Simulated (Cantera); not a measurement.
SiF4 + CH4 + H2 (silicon carbide growth)

Charge: 1 mol SiF4, a varied amount of CH4, 340 mol H2, equilibrated at 60.0 mbar.

Cantera equilibrium calculation (NASA polynomials, part measured and part estimated; ideal gas, pure solids and liquids). Candidate condensed phases: C, C6H6, C7H8, C8H18, Si, SiC; 113 gas species. The tables' values for SiF2, SiF3 are old estimates. The numbers say what is thermodynamically allowed, not how fast it happens.

Stable condensed phases:

```
T in °C \ n(CH4) in mol
         0.096  0.12  0.15  0.19  0.24  0.31  0.39
   2375      A     A     A     A     A     A     A
   2175      A     A     A     A     A     A     A
   1975      A     A     A     A     A     A     A
   1775      B     B     B     B     B     B     B
   1575      B     B     B     B     B     B     B
   1375      B     B     B     B     B     B     B
   1175      B     B     B     B     B     B     C
    975      B     B     B     B     B     C     C
    775      A     A     A     A     A     A     A
```

A: gas only; B: SiC; C: C + SiC.
